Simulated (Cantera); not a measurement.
Input (Python, Cantera):

```python
import numpy as np
import cantera as ct

gas = ct.Solution("gri30.yaml")
gas.TPX = 1523, 220000, {'C2H4': 0.015, 'O2': 0.034, 'N2': 1}
reactor = ct.IdealGasConstPressureReactor(gas, energy="off", clone=False)
net = ct.ReactorNet([reactor])
net.rtol, net.atol = 1e-08, 1e-18
show = ['C2H4', 'O2', 'CH2', 'H2', 'C2H']
times = np.geomspace(8e-06, 40, 14)

steps = ct.SolutionArray(gas, extra=["t"])
rows = []
print(f"{'t/s':>10s}{'T/K':>9s}{'P/Pa':>11s}" + "".join(f"{s:>11s}" for s in show))
for t in times:
    while net.time < t:
        t_next = net.step()
        steps.append(gas.state, t=t_next)
    rows.append([np.interp(t, steps.t, y) for y in (steps.T, steps.P, *steps(*show).X.T)])
    print(f"{t:10.3e}{rows[-1][0]:9.1f}{rows[-1][1]:11.4g}" + "".join(f"{x:11.3e}" for x in rows[-1][2:]))
rate = np.gradient(steps.T, steps.t)
print("integrator steps:", len(steps.t))
if steps.T.max() > steps.T[0] + 200:
    print(f"time of steepest temperature rise: {steps.t[rate.argmax()]:.4e} s")
gas.TPX = 1523, 220000, {'C2H4': 0.015, 'O2': 0.034, 'N2': 1}
gas.equilibrate("TP")
print(f"equilibrium (TP): T = {gas.T:.1f} K  " + "  ".join(f"{s} {gas[s].X[0]:.3e}" for s in show))
```

Result:

```
       t/s      T/K       P/Pa       C2H4         O2        CH2         H2        C2H
 8.000e-06   1523.0    2.2e+05  1.430e-02  3.241e-02  3.190e-12  2.475e-06  5.939e-14
 2.621e-05   1523.0    2.2e+05  1.419e-02  3.233e-02  2.276e-08  4.795e-05  4.202e-10
 8.584e-05   1523.0    2.2e+05  3.445e-04  1.014e-02  1.350e-05  8.861e-03  4.424e-07
 2.812e-04   1523.0    2.2e+05  8.827e-20  6.415e-04  8.442e-14  5.331e-03  1.098e-20
 9.211e-04   1523.0    2.2e+05  1.759e-19  2.875e-05  4.148e-14  6.881e-03  1.532e-20
 3.017e-03   1523.0    2.2e+05  2.871e-19  1.878e-06  8.468e-15  7.158e-03  8.058e-21
 9.884e-03   1523.0    2.2e+05  3.694e-19  1.414e-07  1.233e-15  7.206e-03  2.868e-21
 3.238e-02   1523.0    2.2e+05  4.066e-19  1.036e-08  1.496e-16  7.216e-03  8.318e-22
 1.061e-01   1523.0    2.2e+05  3.918e-19  8.193e-10  1.681e-17  7.215e-03  2.239e-22
 3.474e-01   1523.0    2.2e+05  3.517e-19  1.167e-10  3.978e-18  7.213e-03  8.006e-23
 1.138e+00   1523.0    2.2e+05  2.849e-19  5.094e-11  2.614e-18  7.210e-03  4.451e-23
 3.728e+00   1523.0    2.2e+05  1.770e-19  3.194e-11  2.341e-18  7.208e-03  2.202e-23
 1.221e+01   1523.0    2.2e+05  9.282e-20  2.607e-11  2.946e-18  7.207e-03  1.044e-23
 4.000e+01   1523.0    2.2e+05  1.162e-19  2.585e-11  4.027e-18  7.207e-03  1.302e-23
integrator steps: 2818
equilibrium (TP): T = 1523.0 K  C2H4 6.541e-20  O2 2.584e-11  CH2 2.257e-18  H2 7.212e-03  C2H 7.337e-24
```

Cantera simulation using GRI-Mech 3.0 (53 species, 325 reactions); the numbers are that mechanism's predictions, not measurements. GRI-Mech 3.0 was tuned for natural gas; its chemistry of ethylene as a main component is partial and can be far from experiment. The temperature is held fixed by assumption; the heat of reaction is taken as removed at once.
